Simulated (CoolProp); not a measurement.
Acetone at 425.96 K and 0.485 MPa is throttled through a valve to 0.196 MPa with no heat exchange. Each further row changes one setting.

The numbers come from the reference Helmholtz-energy equation of state, Lemmon 2006 in CoolProp. It is a short technical equation, of lower accuracy than the large ones.

```
case                        temperature change (K)  final density (kg/m³)
--------------------------  ----------------------  ---------------------
as stated                                      [?]                   3.38
outlet pressure 0.0588 MPa                     [?]                    [?]
outlet pressure 0.255 MPa                      [?]                    [?]
```

**Question.** Complete the blanks.

**Answer.** 
- as stated, temperature change (K): -7.1
- outlet pressure 0.0588 MPa, temperature change (K): -10.5
- outlet pressure 0.0588 MPa, final density (kg/m³): 0.999
- outlet pressure 0.255 MPa, temperature change (K): -5.6
- outlet pressure 0.255 MPa, final density (kg/m³): 4.43
